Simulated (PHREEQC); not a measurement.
Consider water at 20 °C with 2.4 mmol/kgw SrCl2, 16 mmol/kgw Na2SO4 and 0.6 mmol/kgw KCl. Closed to the air; pH follows from the charge balance.

Model: ion-association model, wateq4f.dat, run in PHREEQC.

```
quantity                           before     after
-------------------------------  --------  --------
pH                                   7.17      7.10
ionic strength (mol/kgw)           0.0503   0.00541
SO4-2 (mol/kgw)                    0.0141   0.00155
Sr+2 (mol/kgw)                    0.00153  0.000208
NaSO4- (mol/kgw)                 0.000980   1.76e-5
SI of Celestite (SrSO4)             +1.30     -0.13
SI of Mirabilite (Na2SO4:10H2O)     -4.02     -6.65
```

Question: Name the change that produced these shifts.
(A) KCl left out
(B) Na2SO4 from 0.016 to 0.032 mol/kgw
(C) KCl from 0.0006 to 6e-05 mol/kgw
(D) diluted 10-fold with water
(E) 0.00018 mol/kgw Ca(OH)2 added

Answer: D, diluted 10-fold with water

Precipitation was switched off in this run. Some of these states are supersaturated (in Celestite, for instance).
